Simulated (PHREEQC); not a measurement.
PHREEQC input (ion-association model, phreeqc.dat):

```
SOLUTION 1
  temp 25
  units mol/kgw
  pH 7 charge
  N(5) 0.254
  Cu(2) 0.017
  Cl 0.18
  K 0.18
END
```

Output (species under 1e-12 mol/kgw left out):

```
Initial solution 1.

-----------------------------Solution composition------------------------------

	Elements           Molality       Moles

	Cl                1.800e-01   1.800e-01
	Cu(2)             1.700e-02   1.700e-02
	K                 1.800e-01   1.800e-01
	N(5)              2.540e-01   2.540e-01

----------------------------Description of solution----------------------------

                                       pH  =   0.772      Charge balance
                                       pe  =   4.000
    Specific Conductance (µS/cm,  25°C)  = 88800
                        Density (g/cm³)  =   1.01497
                               Volume (L)  =   1.01528
                        Activity of water  =   0.986
                 Ionic strength (mol/kgw)  =   4.471e-01
                       Mass of water (kg)  =   1.000e+00
                 Total alkalinity (eq/kg)  =  -2.200e-01
                       Temperature (°C)  =  25.00
                  Electrical balance (eq)  =   8.417e-14
 Percent error, 100*(Cat-|An|)/(Cat+|An|)  =   0.00
                               Iterations  =   9
                                  Total H  = 1.112324e+02
                                  Total O  = 5.626822e+01

----------------------------Distribution of species----------------------------

                                               Log       Log       Log    mole V
   Species          Molality    Activity  Molality  Activity     Gamma  cm³/mol

   H+              2.200e-01   1.690e-01    -0.658    -0.772    -0.115      0.00
   H2O             5.551e+01   9.856e-01     1.744    -0.006     0.000     18.07
Cl            1.800e-01
   Cl-             1.780e-01   1.170e-01    -0.750    -0.932    -0.182     18.66
   CuCl+           1.860e-03   1.224e-03    -2.731    -2.912    -0.182      1.54
   CuCl2           6.942e-05   7.695e-05    -4.159    -4.114     0.045     31.02
   CuCl3-          4.853e-08   3.195e-08    -7.314    -7.496    -0.182     (0)
   CuCl4-2         8.373e-11   1.874e-11   -10.077   -10.727    -0.650     (0)
Cu(2)         1.700e-02
   Cu+2            1.507e-02   3.887e-03    -1.822    -2.410    -0.589    -25.48
   CuCl+           1.860e-03   1.224e-03    -2.731    -2.912    -0.182      1.54
   CuCl2           6.942e-05   7.695e-05    -4.159    -4.114     0.045     31.02
   CuCl3-          4.853e-08   3.195e-08    -7.314    -7.496    -0.182     (0)
   CuOH+           3.443e-10   2.267e-10    -9.463    -9.645    -0.182     (0)
   CuCl4-2         8.373e-11   1.874e-11   -10.077   -10.727    -0.650     (0)
K             1.800e-01
   K+              1.800e-01   1.173e-01    -0.745    -0.931    -0.186      9.53
N(5)          2.540e-01
   NO3-            2.540e-01   1.582e-01    -0.595    -0.801    -0.206     30.13

------------------------------Saturation indices-------------------------------

  Phase               SI** log IAP   log K(298 K,   1 atm)

  H2(g)            -9.59    -12.69   -3.10  H2
  H2O(g)           -1.51     -0.01    1.50  H2O
  O2(g)           -64.11    -67.00   -2.89  O2
  Sylvite          -2.76     -1.86    0.90  KCl

**For a gas, SI = log10(fugacity). Fugacity = pressure * phi / 1 atm.
  For ideal gases, phi = 1.
```

No solid was allowed to form. Rows of some solids may be left out of the saturation table. The pe isn't typed and stays at its default of 4, so the indices of metals, sulfur and redox gases mean little.
